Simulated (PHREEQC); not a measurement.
A solution holds 15 mmol/kgw HF, 0.43 mmol/kgw NH4F and 0.098 mmol/kgw H3PO4, at 3.6 °C. It is in equilibrium with CO2 at log p = -2 (atm). Otherwise closed; pH follows from the charge balance.

All values are PHREEQC results (ion-association model, phreeqc.dat), not measurements.

This is a speciation only: nothing precipitates in the calculation.

Q: Order these F species by the share of F that they hold, largest first: HF2-, F-, HF.

A: HF (75 %), F- (24 %), HF2- (1.7 %)

The pH is 2.49 and the ionic strength 0.00386 mol/kgw. Away from 25 °C the constants follow the database's enthalpies or fits; those with neither stay at their 25 °C values.
